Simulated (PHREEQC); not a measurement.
PHREEQC input (ion-association model, phreeqc.dat):

```
SOLUTION 1
  temp 14
  units mg/L
  pH 3.16
  pe 12.4
  Na 183 charge
  K 1.65
  Ca 109
  Mg 1.67
  Cl 75.3
  S(6) 644 as SO4
  Al 0.0655
END
```

Output:

```
Initial solution 1.

-----------------------------Solution composition------------------------------

	Elements           Molality       Moles

	Al                2.430e-06   2.430e-06
	Ca                2.722e-03   2.722e-03
	Cl                2.126e-03   2.126e-03
	K                 4.224e-05   4.224e-05
	Mg                6.876e-05   6.876e-05
	Na                8.931e-03   8.931e-03  Charge balance
	S(6)              6.711e-03   6.711e-03

----------------------------Description of solution----------------------------

                                       pH  =   3.160
                                       pe  =  12.400
    Specific Conductance (µS/cm,  14°C)  = 1348
                        Density (g/cm³)  =   1.00021
                               Volume (L)  =   1.00083
                        Activity of water  =   1.000
                 Ionic strength (mol/kgw)  =   2.170e-02
                       Mass of water (kg)  =   1.000e+00
                 Total alkalinity (eq/kg)  =  -9.846e-04
                       Temperature (°C)  =  14.00
                  Electrical balance (eq)  =   6.926e-11
 Percent error, 100*(Cat-|An|)/(Cat+|An|)  =   0.00
                               Iterations  =   8
                                  Total H  = 1.110134e+02
                                  Total O  = 5.553306e+01

----------------------------Distribution of species----------------------------

                                               Log       Log       Log    mole V
   Species          Molality    Activity  Molality  Activity     Gamma  cm³/mol

   H+              7.789e-04   6.918e-04    -3.109    -3.160    -0.051      0.00
   OH-             6.964e-12   6.022e-12   -11.157   -11.220    -0.063     -4.57
   H2O             5.551e+01   9.997e-01     1.744    -0.000     0.000     18.03
Al            2.430e-06
   AlSO4+          1.759e-06   1.530e-06    -5.755    -5.815    -0.061     (0)
   Al+3            4.953e-07   1.704e-07    -6.305    -6.769    -0.463    -40.95
   Al(SO4)2-       1.736e-07   1.510e-07    -6.760    -6.821    -0.061     (0)
   AlOH+2          2.016e-09   1.175e-09    -8.696    -8.930    -0.234    -27.06
   AlHSO4+2        1.519e-10   8.656e-11    -9.818   -10.063    -0.244     (0)
   Al(OH)2+        5.459e-12   4.771e-12   -11.263   -11.321    -0.059     (0)
   Al(OH)3         4.221e-16   4.243e-16   -15.375   -15.372     0.002     (0)
   Al(OH)4-        1.186e-18   1.031e-18   -17.926   -17.987    -0.061     (0)
Ca            2.722e-03
   Ca+2            2.073e-03   1.209e-03    -2.683    -2.918    -0.234    -18.02
   CaSO4           6.462e-04   6.494e-04    -3.190    -3.187     0.002      7.01
   CaHSO4+         2.946e-06   2.560e-06    -5.531    -5.592    -0.061     (0)
   CaOH+           3.336e-13   2.898e-13   -12.477   -12.538    -0.061     (0)
Cl            2.126e-03
   Cl-             2.126e-03   1.841e-03    -2.672    -2.735    -0.062     17.72
H(0)          1.197e-34
   H2              5.987e-35   6.017e-35   -34.223   -34.221     0.002     28.62
K             4.224e-05
   K+              4.146e-05   3.588e-05    -4.382    -4.445    -0.063      8.68
   KSO4-           7.780e-07   6.799e-07    -6.109    -6.168    -0.059     33.83
Mg            6.876e-05
   Mg+2            5.140e-05   3.034e-05    -4.289    -4.518    -0.229    -21.10
   MgSO4           1.736e-05   1.744e-05    -4.761    -4.758     0.002      5.34
   MgOH+           6.458e-14   5.674e-14   -13.190   -13.246    -0.056     (0)
Na            8.931e-03
   Na+             8.797e-03   7.663e-03    -2.056    -2.116    -0.060     -1.99
   NaSO4-          1.346e-04   1.176e-04    -3.871    -3.930    -0.059     14.92
   NaOH            4.591e-24   4.615e-24   -23.338   -23.336     0.002     (0)
O(0)          4.719e-28
   O2              2.359e-28   2.371e-28   -27.627   -27.625     0.002     29.40
S(6)          6.711e-03
   SO4-2           5.704e-03   3.292e-03    -2.244    -2.483    -0.239     13.07
   CaSO4           6.462e-04   6.494e-04    -3.190    -3.187     0.002      7.01
   HSO4-           2.027e-04   1.761e-04    -3.693    -3.754    -0.061     39.45
   NaSO4-          1.346e-04   1.176e-04    -3.871    -3.930    -0.059     14.92
   MgSO4           1.736e-05   1.744e-05    -4.761    -4.758     0.002      5.34
   CaHSO4+         2.946e-06   2.560e-06    -5.531    -5.592    -0.061     (0)
   AlSO4+          1.759e-06   1.530e-06    -5.755    -5.815    -0.061     (0)
   KSO4-           7.780e-07   6.799e-07    -6.109    -6.168    -0.059     33.83
   Al(SO4)2-       1.736e-07   1.510e-07    -6.760    -6.821    -0.061     (0)
   AlHSO4+2        1.519e-10   8.656e-11    -9.818   -10.063    -0.244     (0)

------------------------------Saturation indices-------------------------------

  Phase               SI** log IAP   log K(287 K,   1 atm)

  Al(OH)3(a)       -8.83      2.71   11.54  Al(OH)3
  Alunite         -10.77    -10.76    0.01  KAl3(SO4)2(OH)6
  Gibbsite         -6.04      2.71    8.75  Al(OH)3
  Gypsum           -0.81     -5.40   -4.59  CaSO4:2H2O
  H2(g)           -31.15    -34.22   -3.07  H2
  H2O(g)           -1.80     -0.00    1.80  H2O
  Halite           -6.41     -4.85    1.56  NaCl
  O2(g)           -24.82    -27.63   -2.80  O2
  Sylvite          -8.02     -7.18    0.84  KCl

**For a gas, SI = log10(fugacity). Fugacity = pressure * phi / 1 atm.
  For ideal gases, phi = 1.
```

Precipitation was switched off in this run. Species that the database lacks are ignored. At this temperature some constants are extrapolated from 25 °C, and those without enthalpy data are left unchanged. Rows of some solids may be left out of the saturation table. Solids whose constants lack an enthalpy keep their 25 °C log K in the table.
